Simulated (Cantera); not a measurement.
MgO + Cl2 (oxide etching and cleaning by halides)

A closed system holds: 1 mol MgO, a varied amount of Cl2, held at 14.0 Pa.

Equilibrium computed with Cantera from the NASA thermochemical tables; the gas is ideal and each condensed phase is pure. Candidate condensed phases: Mg, MgCl2, MgO; 11 gas species. Equilibrium is a limit: real reactors are often held back by kinetics, nucleation or transport.

Map the stable condensed phases over T = 750, 800, 850, 900, 950, 1000, 1050, 1100, 1150, 1200, 1250 K and n(Cl2) in mol = 2.2, 3.3, 4.5, 5.6, 6.8, 8, 9.1, 10, 11, 13, 14.


```
T in K \ n(Cl2) in mol
         2.2 3.3 4.5 5.6 6.8   8 9.1  10  11  13  14
   1250    A   A   A   A   A   A   A   A   A   A   A
   1200    B   A   A   A   A   A   A   A   A   A   A
   1150    B   B   A   A   A   A   A   A   A   A   A
   1100    B   B   B   B   B   A   A   A   A   A   A
   1050    B   B   B   B   B   B   B   B   B   B   A
   1000    B   B   B   B   B   B   B   B   B   B   B
    950    B   B   B   B   B   B   B   B   B   B   B
    900    B   B   B   B   B   B   B   B   B   B   B
    850    B   B   B   B   B   B   B   B   B   B   B
    800    B   B   B   B   B   B   B   B   B   B   B
    750    C   C   C   C   C   C   C   C   C   C   C
```
A: gas only; B: MgO; C: MgCl2 + MgO.
